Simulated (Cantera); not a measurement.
Cantera run, input and output.

```python
import numpy as np
import cantera as ct

gas = ct.Solution("gri30.yaml")
gas.TPX = 1675, 100000, {'CH4': 1, 'H2O': 3.6, 'N2': 0.42}
reactor = ct.IdealGasConstPressureReactor(gas, energy="off", clone=False)
net = ct.ReactorNet([reactor])
net.rtol, net.atol = 1e-08, 1e-18
show = ['CH4', 'H2O', 'HCO', 'CH2CO', 'H2O2']
times = np.geomspace(7e-05, 3, 15)

steps = ct.SolutionArray(gas, extra=["t"])
rows = []
print(f"{'t/s':>10s}{'T/K':>9s}{'P/Pa':>11s}" + "".join(f"{s:>11s}" for s in show))
for t in times:
    while net.time < t:
        t_next = net.step()
        steps.append(gas.state, t=t_next)
    rows.append([np.interp(t, steps.t, y) for y in (steps.T, steps.P, *steps(*show).X.T)])
    print(f"{t:10.3e}{rows[-1][0]:9.1f}{rows[-1][1]:11.4g}" + "".join(f"{x:11.3e}" for x in rows[-1][2:]))
rate = np.gradient(steps.T, steps.t)
print("integrator steps:", len(steps.t))
if steps.T.max() > steps.T[0] + 200:
    print(f"time of steepest temperature rise: {steps.t[rate.argmax()]:.4e} s")
gas.TPX = 1675, 100000, {'CH4': 1, 'H2O': 3.6, 'N2': 0.42}
gas.equilibrate("TP")
print(f"equilibrium (TP): T = {gas.T:.1f} K  " + "  ".join(f"{s} {gas[s].X[0]:.3e}" for s in show))
```

It prints:

```
       t/s      T/K       P/Pa        CH4        H2O        HCO      CH2CO       H2O2
 7.000e-05   1675.0      1e+05  1.984e-01  7.169e-01  1.290e-10  1.714e-11  4.539e-12
 1.500e-04   1675.0      1e+05  1.974e-01  7.167e-01  9.146e-10  7.879e-10  9.618e-12
 3.212e-04   1675.0      1e+05  1.946e-01  7.160e-01  4.437e-09  2.722e-08  1.795e-11
 6.881e-04   1675.0      1e+05  1.872e-01  7.132e-01  1.217e-08  6.728e-07  2.601e-11
 1.474e-03   1675.0      1e+05  1.717e-01  7.047e-01  1.423e-08  7.910e-06  2.516e-11
 3.158e-03   1675.0      1e+05  1.474e-01  6.879e-01  1.048e-08  3.063e-05  2.033e-11
 6.765e-03   1675.0      1e+05  1.163e-01  6.648e-01  7.451e-09  5.452e-05  1.668e-11
 1.449e-02   1675.0      1e+05  8.269e-02  6.375e-01  5.263e-09  6.946e-05  1.421e-11
 3.104e-02   1675.0      1e+05  5.349e-02  6.054e-01  3.840e-09  7.365e-05  1.244e-11
 6.650e-02   1675.0      1e+05  3.460e-02  5.652e-01  3.219e-09  6.412e-05  1.041e-11
 1.425e-01   1675.0      1e+05  2.560e-02  5.144e-01  3.438e-09  4.367e-05  7.583e-12
 3.052e-01   1675.0      1e+05  2.017e-02  4.578e-01  4.413e-09  2.323e-05  5.030e-12
 6.537e-01   1675.0      1e+05  1.423e-02  4.055e-01  5.800e-09  9.389e-06  3.390e-12
 1.400e+00   1675.0      1e+05  7.908e-03  3.681e-01  7.004e-09  2.485e-06  2.524e-12
 3.000e+00   1675.0      1e+05  2.890e-03  3.500e-01  7.604e-09  3.170e-07  2.170e-12
integrator steps: 1493
equilibrium (TP): T = 1675.0 K  CH4 2.067e-08  H2O 3.438e-01  HCO 7.854e-09  CH2CO 3.485e-13  H2O2 2.090e-12
```

Model: GRI-Mech 3.0 (53 species, 325 reactions), integrated in Cantera.
